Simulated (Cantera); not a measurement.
What does this Cantera script print?

```python
import numpy as np
import cantera as ct

gas_names = [...]  # 93 gases of nasa_gas.yaml made of C, H, N, Ti
cond_names = """
    C(gr) C6H6(L) C7H8(L) C8H18(L),n-octa Ti(a) Ti(b) Ti(L) TiC(s) TiC(L) TiN(s) TiN(L)
""".split()


# ... load() reads the species with a 1 bar reference pressure and builds the phases ...
atoms = {
    'Ti(NMe2)4': {'Ti': 1, 'C': 8, 'H': 24, 'N': 4},
    'H2': {'H': 2},
}
top_T = {'C(gr)': 4500}  # K; cautious upper limits of use, not melting points


# ... equilibrate(T, P, feed) seeds the gas with the atoms and calls Mixture.equilibrate('TP', solver="vcs", rtol=1e-11, max_steps=5000) ...
results = []
feed = {'Ti(NMe2)4': 1, 'H2': 42}  # mol
T = 1525  # K
P = 100000  # Pa
mix = equilibrate(T, P, feed)
results.append((T, P, feed, dict(zip(mix.species_names, mix.species_moles))))
print(gas.report(threshold=1e-05))
for i in range(1, mix.n_phases):
    print(f"{mix.phase(i).name:16s} {mix.phase_moles(i):12.5e} mol")
```

Result:

```
       temperature   1525 K
          pressure   1e+05 Pa
           density   0.021713 kg/m^3
  mean mol. weight   2.7532 kg/kmol
   phase of matter   gas

                          1 kg             1 kmol
                     ---------------   ---------------
          enthalpy        1.3504e+07        3.7178e+07  J
   internal energy        8.8982e+06        2.4498e+07  J
           entropy             66307        1.8255e+05  J/K
    Gibbs function       -8.7615e+07       -2.4122e+08  J
 heat capacity c_p             11861             32654  J/K
 heat capacity c_v            8840.5             24339  J/K

                      mass frac. Y      mole frac. X     chem. pot. / RT
                     ---------------   ---------------   ---------------
               CH4          0.012524         0.0021492           -39.582
    C2H2,acetylene        0.00011099        1.1736e-05           -23.122
                 H        8.5331e-06        2.3306e-05           -9.3404
               HCN         0.0019972        0.00020346           -26.399
                H2           0.71074           0.97062           -18.681
                N2            0.2745          0.026977           -29.676
     [  +87 minor]        0.00012637        1.6503e-05

C(gr)             7.86784e+00 mol
Ti(b)             0.00000e+00 mol
TiC(s)            0.00000e+00 mol
TiN(s)            1.00000e+00 mol
```

Method: chemical equilibrium by Gibbs-energy minimisation in Cantera with the NASA 1993 tables (ideal gas, pure condensed phases). The feed counts by its element totals alone. TiN: taken at fixed stoichiometry.
